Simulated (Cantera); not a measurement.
Predominance diagram of Ti at 1625 K against the partial pressures of O2 and N2 (log10, bar). Source: NASA polynomial tables (part measured, part estimated), evaluated in Cantera. Candidates: Ti(β), TiN(s), TiO(s), TiO2(rutile), Ti2O3(s), Ti3O5(s), Ti4O7(s). Only these pure phases compete in this equilibrium. TiN, TiO: taken at fixed stoichiometry. Not in the tables: Magnéli phases beyond Ti4O7, Ti2N.

Q: Which phase is stable at these pairs, and which metal-bearing vapour leads over it? (-12.2, -9.3); (-19.9, 0); (-15.5, -9.3); (-19.9, -6.2); (-15.5, -12.4); (-5.5, -12.4); (-13.3, -4.7)

A: 
```json
[
 {"log p(O2)": "-12.2", "log p(N2)": "-9.3", "phase": "TiO2(rutile)", "chief vapour": "TiO2", "log p (bar)": "-10.3"},
 {"log p(O2)": "-19.9", "log p(N2)": "0", "phase": "TiN(s)", "chief vapour": "TiO", "log p (bar)": "-12.8"},
 {"log p(O2)": "-15.5", "log p(N2)": "-9.3", "phase": "Ti3O5(s)", "chief vapour": "TiO", "log p (bar)": "-10.6"},
 {"log p(O2)": "-19.9", "log p(N2)": "-6.2", "phase": "TiN(s)", "chief vapour": "TiO", "log p (bar)": "-9.7"},
 {"log p(O2)": "-15.5", "log p(N2)": "-12.4", "phase": "Ti3O5(s)", "chief vapour": "TiO", "log p (bar)": "-10.6"},
 {"log p(O2)": "-5.5", "log p(N2)": "-12.4", "phase": "TiO2(rutile)", "chief vapour": "TiO2", "log p (bar)": "-10.3"},
 {"log p(O2)": "-13.3", "log p(N2)": "-4.7", "phase": "Ti4O7(s)", "chief vapour": "TiO2", "log p (bar)": "-10.4"}
]
```
